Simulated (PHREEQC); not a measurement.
A PHREEQC input (ion-association model, wateq4f.dat):

```
SOLUTION 1
  temp 25
  units mmol/kgw
  pH 7.17
  pe 11.1
  Na 0.725
  K 3.03
  Ca 14.3
  Mg 9.67
  Cl 12.8
  S(6) 12.3 as SO4
  Alkalinity 61.9 as HCO3
  Ba 0.0723
  Sr 0.281
END
USE solution 1
EQUILIBRIUM_PHASES 1
  Quartz 0 0.5
  CO2(g) -2.5 10
END
```

The run finishes without an error or a warning.

Its last state differs from that of the intended input:

```json
[
 {"quantity": "pH", "as run": "8.84", "intended": "7.30"},
 {"quantity": "ionic strength (mol/kgw)", "as run": "0.0748", "intended": "0.00245"},
 {"quantity": "HCO3- (mol/kgw)", "as run": "0.0407", "intended": "0.00100"},
 {"quantity": "SO4-2 (mol/kgw)", "as run": "0.00858", "intended": "0.000116"},
 {"quantity": "MgSO4 (mol/kgw)", "as run": "0.00171", "intended": "6.85e-6"},
 {"quantity": "CaSO4 (mol/kgw)", "as run": "0.00186", "intended": "5.23e-6"},
 {"quantity": "SI of Barite (BaSO4)", "as run": "+2.67", "intended": "-0.45"}
]
```

**Question.** One thing in the input isn't as intended. What explains the difference?

**Answer.** One answer among several that fit: The fault: the units line changed with the numbers kept. The line should read `units mg/kgw` where the input has `units mmol/kgw`.
